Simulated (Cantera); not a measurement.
Predominance diagram of Al at 700 K against the partial pressures of O2 and N2 (log10, bar). Cantera with NASA thermochemical tables; ideal gases at 1 bar, condensed phases pure. Candidates: Al(s), AlN(s), Al2O3(s). Only these pure phases compete in this equilibrium. 

```
log p(N2) \ log p(O2)
        columns: -51, -47.6, -44.2, -40.8, -37.4, -34, -30.6, -27.2, -23.8, -20.4, -17, -13.6, -10.2, -6.8, -3.4, 0
      0  A B B B B B B B B B B B B B B B
   -2.9  A B B B B B B B B B B B B B B B
   -5.8  B B B B B B B B B B B B B B B B
   -8.7  B B B B B B B B B B B B B B B B
  -11.6  B B B B B B B B B B B B B B B B
  -14.5  B B B B B B B B B B B B B B B B
  -17.4  B B B B B B B B B B B B B B B B
  -20.3  B B B B B B B B B B B B B B B B
  -23.2  B B B B B B B B B B B B B B B B
  -26.1  B B B B B B B B B B B B B B B B
    -29  B B B B B B B B B B B B B B B B
```

A: AlN(s); B: Al2O3(s).
